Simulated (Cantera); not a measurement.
Cantera run:

```python
import numpy as np
import cantera as ct

gas_names = """
    C CF CF2 CF3 CF4 CH CHF3 CH2 CH2F2 CH3 CH3F CH4 C2 C2F2 C2F4 C2H C2HF C2H2,acetylene C2H2,vinylidene
    C2H3,vinyl C2H4 C2H5 C2H6 C3 C3H3,propargyl C3H4,allene C3H4,propyne C3H4,cyclo- C3H5,allyl
    C3H6,propylene C3H6,cyclo- C3H7,n-propyl C3H7,i-propyl C3H8 C4 C4H2 C4H4,1,3-cyclo- C4H6,butadiene
    C4H6,2-butyne C4H6,cyclo- C4H8,1-butene C4H8,cis2-buten C4H8,tr2-butene C4H8,isobutene C4H8,cyclo-
    C4H9,n-butyl C4H9,i-butyl C4H9,s-butyl C4H9,t-butyl C4H10,isobutane C4H10,n-butane C5 C5H6,1,3cyclo-
    C5H8,cyclo- C5H10,1-pentene C5H10,cyclo- C5H11,pentyl C5H11,t-pentyl C5H12,n-pentane C5H12,i-pentane
    CH3C(CH3)2CH3 C6H2 C6H5,phenyl C6H6 C6H10,cyclo- C6H12,1-hexene C6H12,cyclo- C6H13,n-hexyl
    C7H7,benzyl C7H8 C7H14,1-heptene C7H15,n-heptyl C7H16,n-heptane C8H8,styrene C8H10,ethylbenz
    C8H16,1-octene C8H17,n-octyl C8H18,isooctane C8H18,n-octane C9H19,n-nonyl C10H8,naphthale
    C10H21,n-decyl C12H9,o-bipheny C12H10,bipheny F F2 H HF H2 H2F2 H3F3 H4F4 H5F5 H6F6 H7F7
""".split()
cond_names = """
    C(gr) C6H6(L) C7H8(L) C8H18(L),n-octa
""".split()


def load(file, names, dense=False):
    # The tables refer to 1 bar. Condensed volumes are neglected.
    table = {s.name: s for s in ct.Species.list_from_file(file)}
    out = []
    for n in names:
        d = dict(table[n].input_data)
        d["thermo"] = dict(d["thermo"], **{"reference-pressure": 1e5})
        if dense:
            d["equation-of-state"] = {"model": "constant-volume", "density": "1e6 g/cm^3"}
        out.append(ct.Species.from_dict(d))
    return out


gas = ct.Solution(thermo="ideal-gas", species=load("nasa_gas.yaml", gas_names))
cond = {s.name: ct.Solution(thermo="fixed-stoichiometry", species=[s], name=s.name)
        for s in load("nasa_condensed.yaml", cond_names, dense=True)}
atoms = {
    'CHF3': {'C': 1, 'H': 1, 'F': 3},
    'CH4': {'C': 1, 'H': 4},
}
top_T = {'C(gr)': 4500}  # K; cautious upper limits of use, not melting points


def equilibrate(T, P, feed):
    n = {}
    for name, mol in feed.items():
        for a, k in atoms[name].items():
            n[a] = n.get(a, 0.0) + k * mol
    gas.TPX = T, P, n
    mass = sum(n.values()) * gas.mean_molecular_weight
    gas.equilibrate("TP")
    valid = [c for c in cond.values() if c.min_temp <= T <= top_T.get(c.name, c.max_temp)]
    mix = ct.Mixture([(gas, mass / gas.mean_molecular_weight)] + [(c, 0.0) for c in valid])
    mix.T, mix.P = T, P
    mix.equilibrate("TP", solver="vcs", rtol=1e-11, max_steps=5000)
    return mix


results = []
feed = {'CHF3': 1, 'CH4': 0.19}  # mol
P = 10000  # Pa
for T in [925, 1125, 1325, 1525, 1725, 1925, 2125, 2325, 2525, 2725, 2925, 3125, 3325]:
    mix = equilibrate(T, P, feed)
    results.append((T, P, feed, dict(zip(mix.species_names, mix.species_moles))))

top = {s: max(r[3][s] / sum(r[3][g] for g in gas_names) for r in results) for s in gas_names}
cols = sorted((s for s in top if top[s] > 0.001), key=lambda s: -top[s])[:5]
seen = [c for c in cond_names if any(r[3].get(c, 0) > 1e-12 for r in results)]
print("log10 of partial pressures in bar; condensed amounts in mol")
print(f"{'T/K':>10s}" + "".join(f"{s[:9]:>10s}" for s in cols + seen))
for T, P, feed, n in results:
    ng = sum(n[g] for g in gas_names)
    print(f"{T:10.4g}" + "".join(f"{np.log10(max(n[s] / ng * P / 1e5, 1e-99)):10.3f}" for s in cols)
          + "".join(f"{n.get(c, 0):10.4g}" for c in seen))
```

Result:

```
log10 of partial pressures in bar; condensed amounts in mol
       T/K        HF         F       CF4       CF2        C3     C(gr)
       925    -1.070   -13.004    -1.825   -11.378   -35.809      0.88
      1125    -1.070    -9.833    -1.825    -8.541   -27.405      0.88
      1325    -1.070    -7.617    -1.825    -6.569   -21.559      0.88
      1525    -1.070    -5.980    -1.825    -5.122   -17.265    0.8799
      1725    -1.071    -4.723    -1.827    -4.018   -13.981     0.879
      1925    -1.073    -3.730    -1.840    -3.153   -11.392    0.8733
      2125    -1.082    -2.936    -1.904    -2.483    -9.301    0.8497
      2325    -1.109    -2.323    -2.134    -2.019    -7.578    0.7944
      2525    -1.150    -1.911    -2.748    -1.842    -6.136    0.7666
      2725    -1.181    -1.681    -3.754    -1.936    -4.913     0.836
      2925    -1.205    -1.557    -4.923    -2.168    -3.862    0.9065
      3125    -1.233    -1.504    -6.164    -2.484    -2.951    0.8369
      3325    -1.303    -1.513    -7.479    -2.875    -2.154   0.07833
```

Equilibrium computed with Cantera from the NASA thermochemical tables; the gas is ideal and each condensed phase is pure. Gases not in the tables: C2F6 and larger saturated fluorocarbons.
